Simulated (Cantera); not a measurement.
Charge: 1 mol Ti(NMe2)4, 2.4 mol H2O, 12 mol N2, equilibrated at 0.0260 bar.

These are equilibrium values from Cantera (NASA tables, ideal gas, pure condensed phases), not measurements of a reactor. Candidate condensed phases: C, C6H6, C7H8, C8H18, H2O, Ti, TiC, TiN, TiO, TiO2, Ti2O3, Ti3O5, Ti4O7; 139 gas species. The feed counts by its element totals alone. Mutual solubility and eutectic melting of coexisting phases are not modelled. TiN: taken at fixed stoichiometry. Condensed phases not in the tables: Magnéli phases beyond Ti4O7. The numbers say what is thermodynamically allowed, not how fast it happens.

x: gas mole fraction; n: condensed amount in mol.

```tsv
T (K)	x H2	x N2	x CO	x CH4	x HCN	x H2O	x CO2	n C(graphite)	n TiN(s)	n Ti4O7(s)
1075	0.487	0.467	0.0461	…	7.56e-6	7.38e-5	7.52e-6	6.63	0.409	0.148
1100	0.478	0.450	0.0718	…	1.03e-5	7.98e-5	1.18e-5	5.83	0.866	0.0334
1125	0.475	0.446	0.0791	…	1.41e-5	6.28e-5	9.52e-6	5.60	1.00	0
1150	0.475	0.446	0.0792	…	1.92e-5	4.59e-5	6.43e-6	5.60	1.00	0
1175	0.475	0.446	0.0792	…	2.58e-5	3.39e-5	4.41e-6	5.60	1.00	0
1200	0.475	0.446	0.0792	…	3.43e-5	2.54e-5	3.08e-6	5.60	1.00	0
1225	0.475	0.446	0.0792	…	4.50e-5	1.92e-5	2.18e-6	5.60	1.00	0
1250	0.475	0.446	0.0792	…	5.83e-5	1.47e-5	1.57e-6	5.60	1.00	0
1275	0.475	0.446	0.0792	…	7.49e-5	1.14e-5	1.14e-6	5.60	1.00	0
1300	0.475	0.446	0.0792	…	9.53e-5	8.92e-6	8.44e-7	5.60	1.00	0
1325	0.475	0.446	0.0792	…	0.000120	7.04e-6	6.30e-7	5.60	1.00	0
1350	0.475	0.445	0.0792	…	0.000150	5.61e-6	4.76e-7	5.59	1.00	0
```

Some entries are withheld; supply them.


- 1075, x CH4: 0.000278
- 1100, x CH4: 0.000213
- 1125, x CH4: 0.000169
- 1150, x CH4: 0.000137
- 1175, x CH4: 0.000112
- 1200, x CH4: 9.27e-5
- 1225, x CH4: 7.71e-5
- 1250, x CH4: 6.45e-5
- 1275, x CH4: 5.44e-5
- 1300, x CH4: 4.62e-5
- 1325, x CH4: 3.94e-5
- 1350, x CH4: 3.38e-5
